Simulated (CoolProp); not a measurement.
A single-stage vapour-compression cycle with the fluid: evaporating at 280.15 K (dew point), condensing at 313.15 K (bubble point), superheat 8 K, subcooling 5 K, compressor efficiency 0.65, no pressure losses. The same conditions are run with several fluids, on thermodynamics alone (safety and materials aside).

The numbers come from the reference Helmholtz-energy equation of state of each fluid (acetone: Lemmon 2006; sulfur dioxide: Gao 2016; R1123: Akasaka 2020; cis-2-butene: Lemmon 2005; chloromethane (R40): Thol 2014; R1233zd(E): Akasaka 2022) in CoolProp.

```tsv
fluid	cooling COP	pressure ratio	discharge temperature (K)	refrigerating effect (kJ/kg)	volumetric capacity (kJ/m³)
acetone	5.14	4.24	360.8	503	(withheld)
sulfur dioxide	4.91	3.07	397.0	341	1950
R1123	4.20	2.28	337.8	126	(withheld)
cis-2-butene	5.07	2.95	339.2	(withheld)	1010
chloromethane (R40)	4.92	2.65	376.2	357	(withheld)
R1233zd(E)	5.07	3.31	333.6	173	632
```

Question: Complete the blanks.

Answer: 
- acetone, volumetric capacity (kJ/m³): 165
- R1123, volumetric capacity (kJ/m³): 7090
- cis-2-butene, refrigerating effect (kJ/kg): 360
- chloromethane (R40), volumetric capacity (kJ/m³): 2660
